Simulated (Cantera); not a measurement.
Input (Python, Cantera):

```python
import numpy as np
import cantera as ct

gas = ct.Solution("gri30.yaml")
gas.TPX = 775, 1000000, {'C2H4': 1, 'O2': 3.57, 'N2': 13.4}
inlet = ct.Reservoir(gas, clone=True)
gas.equilibrate("HP")  # start burning
reactor = ct.IdealGasConstPressureReactor(gas, energy="on", clone=False)
exhaust = ct.Reservoir(gas, clone=True)
tau = [0.035, 0.015, 0.0062, 0.0026, 0.0011, 0.00047, 0.0002, 8.4e-05, 3.6e-05, 1.5e-05, 6.3e-06][0]
for a, b in ((inlet, reactor), (reactor, exhaust)):
    ct.MassFlowController(a, b, mdot=lambda t: reactor.mass / tau)
net = ct.ReactorNet([reactor])
show = ['C2H4', 'O2', 'C2H', 'CH4', 'NO', 'HO2']

rows = []
print(f"{'tau/s':>10s}{'T/K':>9s}" + "".join(f"{s:>11s}" for s in show))
for tau in [0.035, 0.015, 0.0062, 0.0026, 0.0011, 0.00047, 0.0002, 8.4e-05, 3.6e-05, 1.5e-05, 6.3e-06]:
    net.initial_time = 0.0
    net.advance(30 * tau)
    before = gas.X
    net.advance(40 * tau)
    drift = np.max(np.abs(gas.X - before) / (gas.X + 1e-9))
    rows.append([gas.T, *gas[show].X, drift])
    print(f"{tau:10.3e}{gas.T:9.1f}" + "".join(f"{x:11.3e}" for x in gas[show].X))
```

It prints:

```
     tau/s      T/K       C2H4         O2        C2H        CH4         NO        HO2
 3.500e-02   2538.6  2.264e-07  3.045e-02  4.124e-09  7.865e-09  8.210e-03  6.805e-06
 1.500e-02   2539.3  5.214e-07  3.089e-02  9.484e-09  1.802e-08  7.382e-03  6.915e-06
 6.200e-03   2539.9  1.231e-06  3.166e-02  2.230e-08  4.207e-08  5.982e-03  7.117e-06
 2.600e-03   2538.6  2.826e-06  3.271e-02  5.063e-08  9.461e-08  4.268e-03  7.416e-06
 1.100e-03   2531.9  6.301e-06  3.393e-02  1.100e-07  2.035e-07  2.706e-03  7.848e-06
 4.700e-04   2514.6  1.342e-05  3.538e-02  2.227e-07  4.089e-07  1.599e-03  8.600e-06
 2.000e-04   2480.3  2.716e-05  3.734e-02  4.121e-07  7.658e-07  9.130e-04  1.024e-05
 8.400e-05   2424.6  5.296e-05  4.009e-02  7.000e-07  1.413e-06  5.059e-04  1.398e-05
 3.600e-05   2349.9  1.013e-04  4.365e-02  1.104e-06  2.800e-06  2.805e-04  2.149e-05
 1.500e-05   2252.5  2.102e-04  4.870e-02  1.712e-06  6.964e-06  1.520e-04  3.650e-05
 6.300e-06   2128.7  5.083e-04  5.681e-02  2.608e-06  2.375e-05  7.533e-05  6.808e-05
```

Model: GRI-Mech 3.0 (53 species, 325 reactions), integrated in Cantera. GRI-Mech 3.0 was tuned for natural gas; its chemistry of ethylene as a main component is partial and can be far from experiment.
